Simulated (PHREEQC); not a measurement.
0.6 g of hydrous ferric oxide (600 m²/g; 0.2 weak and 0.005 strong sites per Fe, Dzombak-Morel constants, diffuse double layer) in 1 kg of water with 0.3 mol/kgw of an inert sodium salt and 0.00086 mol CaCl2 and 0.00034 mol MgCl2, at 25 °C; the pH is set by adding NaOH or the inert anion's acid. Oxygen alone is held at its pressure in air (log pO2 = -0.68). No CO2 enters from the air. No solid was allowed to form.

Base run: PHREEQC, ion-association model, wateq4f.dat. Each further column changes one thing. The table gives Ca sorbed (%).

| pH | base | no electrostatic term (-no_edl) | background salt from 0.3 to 0.03 mol/kgw | oxide from 0.6 to 3 g/kgw | 0.0067 mol/kgw Na2SO4 added |
|---|---|---|---|---|---|
| 3 | 0.0 | 0.0 | 0.0 | 0.0 | 0.0 |
| 3.5 | 0.0 | 0.0 | 0.0 | 0.0 | 0.0 |
| 4.5 | 0.0 | 0.1 | 0.0 | 0.0 | 0.0 |
| 5 | 0.0 | 0.4 | 0.0 | 0.0 | 0.0 |
| 6 | 0.1 | ___ | 0.0 | 0.4 | 0.3 |
| 6.5 | 0.3 | 3.0 | 0.2 | 1.7 | 0.9 |
| 7.5 | 2.9 | 4.6 | 3.0 | 13.7 | 3.2 |
| 8 | 5.3 | ___ | 6.0 | 25.7 | 5.3 |
| 9 | 19.5 | 18.1 | 23.1 | 82.3 | ___ |
| 9.5 | 29.3 | 22.3 | 32.9 | ___ | 28.9 |
| 10.5 | 38.2 | ___ | 41.1 | 99.8 | 37.9 |
| 11 | 39.5 | 23.3 | ___ | 99.9 | 39.3 |

### Question
Complete the blanks.

### Answer

- 6, no electrostatic term (-no_edl): 2.1
- 8, no electrostatic term (-no_edl): 7.1
- 9, 0.0067 mol/kgw Na2SO4 added: 19.1
- 9.5, oxide from 0.6 to 3 g/kgw: 96.0
- 10.5, no electrostatic term (-no_edl): 23.6
- 11, background salt from 0.3 to 0.03 mol/kgw: 42.5

The oxide is taken as insoluble; below pH 4 it would dissolve. In at least one series the solution becomes supersaturated in solids that the run did not let form, among them Brucite.
